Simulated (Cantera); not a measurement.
A perfectly stirred reactor is fed with C2H6 : O2 : N2 = 1 : 7 : 26.3 (molar parts), equivalence ratio 0.50, at 6.20 bar; it is adiabatic with a 325 K inlet, and is followed from long to short residence time, starting on the burning branch (τ in s: 0.17, 0.065, 0.025, 0.0097, 0.0038, 0.0015, 0.00056, 0.00022, 8.5e-05, 3.3e-05, 1.3e-05).

Computed with Cantera and GRI-Mech 3.0 (53 species, 325 reactions).

Problem. What does this change do: O2 7 to 9 parts?

Solution. 
```json
[
 {"quantity": "blow-out, bracketed by the residence times tried", "before": "burning at 3.80 ms, out at 1.50 ms", "after": "burning at 9.70 ms, out at 3.80 ms"},
 {"quantity": "x(C2H6) at τ = 0.170 s", "before": "1.67e-6", "after": "2.56e-6"},
 {"quantity": "x(O2) at τ = 0.170 s", "before": "0.101", "after": "0.150"},
 {"quantity": "x(CO) at τ = 0.170 s", "before": "0.000146", "after": "0.000204"},
 {"quantity": "x(C2H) at τ = 0.170 s", "before": "8.99e-11", "after": "3.51e-11"},
 {"quantity": "x(CH4) at τ = 0.170 s", "before": "1.18e-7", "after": "1.45e-7"},
 {"quantity": "x(C2H6) at τ = 1.50 ms", "before": "0.0292", "after": "0.0275"},
 {"quantity": "x(O2) at τ = 1.50 ms", "before": "0.204", "after": "0.248"},
 {"quantity": "x(CO) at τ = 1.50 ms", "before": "<1e-12", "after": "<1e-12"},
 {"quantity": "x(C2H) at τ = 1.50 ms", "before": "<1e-12", "after": "<1e-12"},
 {"quantity": "x(CH4) at τ = 1.50 ms", "before": "<1e-12", "after": "<1e-12"}
]
```

Problem. What does this change do: pressure from 6.20 bar to 1.00 bar?

Solution. 
| quantity | before | after |
|---|---|---|
| blow-out, bracketed by the residence times tried | burning at 3.80 ms, out at 1.50 ms | burning at 1.50 ms, out at 0.560 ms |
| x(C2H6) at τ = 0.170 s | 1.67e-6 | 2.44e-6 |
| x(O2) at τ = 0.170 s | 0.101 | 0.101 |
| x(CO) at τ = 0.170 s | 0.000146 | 0.000287 |
| x(C2H) at τ = 0.170 s | 8.99e-11 | 2.28e-10 |
| x(CH4) at τ = 0.170 s | 1.18e-7 | 1.15e-7 |
| x(C2H6) at τ = 1.50 ms | 0.0292 | 7.76e-5 |
| x(O2) at τ = 1.50 ms | 0.204 | 0.105 |
| x(CO) at τ = 1.50 ms | <1e-12 | 0.00857 |
| x(C2H) at τ = 1.50 ms | <1e-12 | 8.38e-10 |
| x(CH4) at τ = 1.50 ms | <1e-12 | 1.07e-5 |
